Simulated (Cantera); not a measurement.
# Carbon deposition, reforming and gasification: C2H6 + O2 + N2

Input: 1 mol C2H6, 0.24 mol O2, 0.48 mol N2, held at 1400 Pa.

Method: chemical equilibrium by Gibbs-energy minimisation in Cantera with the NASA 1993 tables (ideal gas, pure condensed phases). Candidate condensed phases: C, C6H6, C7H8, C8H18, H2O; 136 gas species. Rates play no part.

From 925 K to 1725 K the condensed part is C(graphite). The main C-bearing gas is CO throughout.

| T (K) | x H2 | x N2 | x CO | x H2O | x CH4 | x H | x HCN | n C(graphite) |
|---|---|---|---|---|---|---|---|---|
| 925 | 0.755 | 0.122 | 0.119 | 0.00187 | 0.00181 | 1.91e-9 | 4.29e-7 | 1.52 |
| 1025 | 0.757 | 0.121 | 0.121 | 0.000340 | 0.000589 | 3.20e-8 | 2.32e-6 | 1.52 |
| 1125 | 0.757 | 0.121 | 0.121 | 8.26e-5 | 0.000232 | 3.27e-7 | 9.30e-6 | 1.52 |
| 1225 | 0.757 | 0.121 | 0.121 | 2.53e-5 | 0.000105 | 2.29e-6 | 2.96e-5 | 1.52 |
| 1325 | 0.757 | 0.121 | 0.121 | 9.25e-6 | 5.39e-5 | 1.20e-5 | 7.90e-5 | 1.52 |
| 1425 | 0.757 | 0.121 | 0.121 | 3.90e-6 | 3.03e-5 | 5.02e-5 | 0.000183 | 1.52 |
| 1525 | 0.757 | 0.121 | 0.121 | 1.85e-6 | 1.83e-5 | 0.000174 | 0.000381 | 1.52 |
| 1625 | 0.757 | 0.121 | 0.121 | 9.60e-7 | 1.18e-5 | 0.000519 | 0.000721 | 1.52 |
| 1725 | 0.756 | 0.120 | 0.121 | 5.39e-7 | 7.98e-6 | 0.00136 | 0.00126 | 1.51 |
x: gas mole fraction; n: condensed amount in mol.
